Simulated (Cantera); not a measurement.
## Reactions in the system Cr-N-O

Source: NASA polynomial tables (part measured, part estimated), evaluated in Cantera. Values are per mole of reaction as written; species without (g) are pure solids or liquids, kept so even where they would boil at 1 bar.

6 CrO3(g) + 3 NO2(g) → 8 O3(g) + 3 Cr2N

```
T (K)  ΔH° (kJ)  ΔS° (J/K)  ΔG° (kJ)  log10 K
-----  --------  ---------  --------  -------
550      2429.0     -170.8    2522.9  -239.60
700      2439.2     -154.3    2547.3  -190.07
850      2450.2     -140.1    2569.3  -157.89
1000     2462.5     -126.9    2589.3  -135.25
1150     2475.6     -114.6    2607.4  -118.43
1300     2489.7     -103.1    2623.8  -105.42
1450     2506.1      -91.2    2638.3   -95.04
1600     2525.9      -78.2    2651.1   -86.55
1750     2550.0      -63.9    2661.7   -79.45
1900     2578.9      -48.0    2670.2   -73.41
```

N2(g) + 2 Cr2O3 → 2 CrN + 2 CrO3(g)

```tsv
T (K)	ΔH° (kJ)	ΔS° (J/K)	ΔG° (kJ)	log10 K
550	1441.5	234.3	1312.6	-124.66
700	1438.0	228.6	1277.9	-95.36
850	1434.4	224.0	1244.0	-76.44
1000	1430.9	220.3	1210.7	-63.24
1150	1427.4	217.0	1177.9	-53.50
1300	1423.9	214.1	1145.5	-46.03
1450	1420.2	211.5	1113.6	-40.12
1600	1416.5	209.0	1082.1	-35.33
1750	1412.6	206.7	1050.9	-31.37
1900	1408.6	204.5	1020.1	-28.04
```

2 Cr2N + 2 NO(g) → O2(g) + 4 CrN

```json
[
 {"T (K)": "550", "ΔH° (kJ)": "-395.2", "ΔS° (J/K)": "-183.2", "ΔG° (kJ)": "-294.5", "log10 K": "27.96"},
 {"T (K)": "700", "ΔH° (kJ)": "-393.7", "ΔS° (J/K)": "-180.7", "ΔG° (kJ)": "-267.2", "log10 K": "19.94"},
 {"T (K)": "850", "ΔH° (kJ)": "-392.7", "ΔS° (J/K)": "-179.5", "ΔG° (kJ)": "-240.2", "log10 K": "14.76"},
 {"T (K)": "1000", "ΔH° (kJ)": "-392.6", "ΔS° (J/K)": "-179.4", "ΔG° (kJ)": "-213.3", "log10 K": "11.14"},
 {"T (K)": "1150", "ΔH° (kJ)": "-393.3", "ΔS° (J/K)": "-180.0", "ΔG° (kJ)": "-186.3", "log10 K": "8.46"},
 {"T (K)": "1300", "ΔH° (kJ)": "-394.7", "ΔS° (J/K)": "-181.1", "ΔG° (kJ)": "-159.3", "log10 K": "6.40"},
 {"T (K)": "1450", "ΔH° (kJ)": "-396.8", "ΔS° (J/K)": "-182.7", "ΔG° (kJ)": "-132.0", "log10 K": "4.75"},
 {"T (K)": "1600", "ΔH° (kJ)": "-399.7", "ΔS° (J/K)": "-184.5", "ΔG° (kJ)": "-104.4", "log10 K": "3.41"},
 {"T (K)": "1750", "ΔH° (kJ)": "-403.1", "ΔS° (J/K)": "-186.6", "ΔG° (kJ)": "-76.6", "log10 K": "2.29"},
 {"T (K)": "1900", "ΔH° (kJ)": "-407.2", "ΔS° (J/K)": "-188.8", "ΔG° (kJ)": "-48.5", "log10 K": "1.33"}
]
```
